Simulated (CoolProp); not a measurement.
Vapour-liquid equilibrium of R125 (1) + CF3OCH3 (HFE-143m) (2) at 0.871 MPa; x and y are mole fractions of (1).

Values from CoolProp's multi-fluid Helmholtz-energy mixture model, Lemmon 2005 and Akasaka 2012; pair parameters Bell 2016.

### Question
Give the bubble temperature and the first vapour's composition at x = 0.5, 0.65, 0.95. Is there an azeotrope?

### Answer
x = 0.5: 295.2 K, y = 0.667; x = 0.65: 290.7 K, y = 0.792; x = 0.95: 282.9 K, y = 0.976. No azeotrope shows between x = 0.05 and 0.95.

Pair parameters are fitted to limited data, so mixtures are less certain than the pure fluids.
